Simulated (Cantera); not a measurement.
Feed: 1 mol Al₂O₃, 2.8 mol MgO, 0.22 mol N₂, held at 1425 °C and 0.480 bar.

Cantera equilibrium calculation (NASA polynomials, part measured and part estimated; ideal gas, pure solids and liquids). Candidate condensed phases: Al, AlN, Al₂O₃, Mg, MgAl₂O₄, MgO; 20 gas species. Mutual solubility and eutectic melting of coexisting phases are not modelled. Condensed phases not in the tables: alloys, solid solutions and most ternary compounds. Equilibrium is a limit: real reactors are often held back by kinetics, nucleation or transport.

Base state: N₂ 1.00 (mole fractions); condensed: MgAl₂O₄(s) + MgO(s).

Problem. What changes in the equilibrium state with this change: Al₂O₃ replaced by SiO₂?

Solution. 
| species | before | after |
|---|---|---|
| N₂ | 1.00 | 1.00 |
| MgAl₂O₄(s), mol | 1.00 | 0 |
| MgO(s), mol | 1.80 | 0.800 |
| Mg₂SiO₄(s), mol | 0 | 1.00 |
Further candidate phases: MgSiO₃, Mg₂SiO₄, Si, SiO₂, Si₂N₂O, Si₃N₄.
